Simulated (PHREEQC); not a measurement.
Predominance of Mn at 25 °C: total Mn 1e-06 mol/kgw, C(4) 0.0075, in an inert sodium salt; pH is set by adding NaOH or an inert acid, and the ionic strength runs from 0.12 to 0.28 mol/kgw over the map. No CO2 enters from the air. The second axis is pe, inside the stability field of water, with full redox equilibrium; C(-4) is shut off. Solids allowed: Rhodochrosite, Pyrochroite, Pyrolusite, Manganite, Hausmannite, Bixbyite. Others were left out.  Each point names the form that holds most of the Mn.

The numbers come from PHREEQC with the ion-association model, wateq4f.dat.

Question: At pe = -1, how does the predominant form change with pH (grid from 2 to 13, step 1)?

Answer: Mn+2 at pH 2 to 8; MnCO3 (aq) at pH 9 to 11; Hausmannite (solid) at pH 12 to 13.

Question: At pe = 8, how does the predominant form change with pH (grid from 1 to 12, step 1)?

Answer: Mn+2 at pH 1 to 8; Pyrolusite (solid) at pH 9 to 12.

Phases and species missing from the database can't appear, and slow reactions may keep a real system off this map.
